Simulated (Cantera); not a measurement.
Input: 1 mol SiC, 0.11 mol CO2, 6 mol N2, at 1748 K and 0.620 Pa.

These are equilibrium values from Cantera (NASA tables, ideal gas, pure condensed phases), not measurements of a reactor. Candidate condensed phases: C, Si, SiC, SiO2, Si2N2O, Si3N4; 34 gas species. The tables' values for SiN are old estimates; treat these amounts as uncertain. The numbers say what is thermodynamically allowed, not how fast it happens.

Base state: N2 0.951, CO 0.0333, Si 0.0141, SiO 0.00161, Si2C 0.000113, SiN 1.78e-5, SiC2 1.48e-5 (mole fractions); condensed: SiC(s).

Q: What changes in the equilibrium state with this change: temperature from 1748 K to 1723.15 K?

A: 
| species | before | after |
|---|---|---|
| N2 | 0.951 | 0.953 |
| CO | 0.0333 | 0.0322 |
| Si | 0.0141 | 0.0118 |
| SiO | 0.00161 | 0.00280 |
| SiC2 | 1.48e-5 | 5.44e-6 |
| Si2C | 0.000113 | 8.15e-5 |
| SiN | 1.78e-5 | 1.61e-5 |
| SiC(s), mol | 0.899 | 0.907 |

Q: What changes in the equilibrium state with this change: 1.6 mol H2 added?

A: 
| species | before | after |
|---|---|---|
| N2 | 0.951 | 0.743 |
| H2 | 0 | 0.178 |
| H | 0 | 0.0388 |
| CO | 0.0333 | 0.0263 |
| Si | 0.0141 | 0.0122 |
| HCN | 0 | 0.000622 |
| HNC | 0 | 2.09e-5 |
| SiC(s), mol | 0.899 | 0.891 |
Further candidate phases: C6H6, C7H8, C8H18, H2O.
